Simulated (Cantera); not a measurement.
A freely propagating, adiabatic, planar premixed flame of C₂H₄ : O₂ : N₂ = 1 : 3.06 : 12.6 (molar parts), equivalence ratio 0.98, unburnt at 523 K and 82.5 Torr; mixture-averaged transport, grid criteria slope 0.08 and curve 0.16, no radiation.

Computed with Cantera and GRI-Mech 3.0 (53 species, 325 reactions). GRI-Mech 3.0 was tuned for natural gas; its chemistry of ethylene as a main component is partial and can be far from experiment. Burning velocities carry a grid error of a few per cent, more on coarse grids.

Task: Predict: laminar burning velocity; thermal thickness; peak x(H₂O₂); peak x(CH₃); peak x(C₂H₂); peak x(CH₂CO).

Result: 
```
Property                     Value
------------------------  --------
laminar burning velocity  221 cm/s
thermal thickness          2.17 mm
peak x(H₂O₂)               3.41e-5
peak x(CH₃)                0.00104
peak x(C₂H₂)               0.00227
peak x(CH₂CO)              0.00246
```
